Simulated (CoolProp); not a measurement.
The fluid at 298.15 K and 0.00723 MPa is compressed adiabatically to 0.0518 MPa with isentropic efficiency 0.75. The same conditions are run with several fluids, on thermodynamics alone (safety and materials aside).

Values from CoolProp's reference Helmholtz-energy equation of state of each fluid (acetone: Lemmon 2006; R143a: Lemmon and Jacobsen 2000; CF4 (R14): Platzer 1990; R22: Kamei 1995). The equations of Platzer and Polt are older, rougher fits.

Task: Rank acetone, R143a, CF4 (R14), R22 by work (kJ/kg), highest first.

Result: acetone (124), R22 (86.6), R143a (85.6), CF4 (R14) (84.2)

| fluid | final temperature (K) | final density (kg/m³) |
|---|---|---|
| acetone | 386.6 | 0.948 |
| R143a | 383.0 | 1.37 |
| CF4 (R14) | 407.9 | 1.34 |
| R22 | 419.2 | 1.29 |
